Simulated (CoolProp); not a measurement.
The fluid at 293.15 K and 2.51 MPa is throttled through a valve to 1.6 MPa with no heat exchange. The same conditions are run with several fluids, on thermodynamics alone (safety and materials aside).

Values from CoolProp's reference Helmholtz-energy equation of state of each fluid (CH2F2 (R32): Tillner-Roth 1997; diethyl ether: Thol 2014; R1234yf: Lemmon 2022; methanol: de Reuck 1993; carbonyl sulfide: Lemmon 2006).

```json
[
 {"fluid": "CH2F2 (R32)", "temperature change (K)": "-0.1", "final density (kg/m³)": "983"},
 {"fluid": "diethyl ether", "temperature change (K)": "+0.3", "final density (kg/m³)": "715"},
 {"fluid": "R1234yf", "temperature change (K)": "+0.1", "final density (kg/m³)": "1120"},
 {"fluid": "methanol", "temperature change (K)": "+0.3", "final density (kg/m³)": "792"},
 {"fluid": "carbonyl sulfide", "temperature change (K)": "+0.1", "final density (kg/m³)": "1010"}
]
```
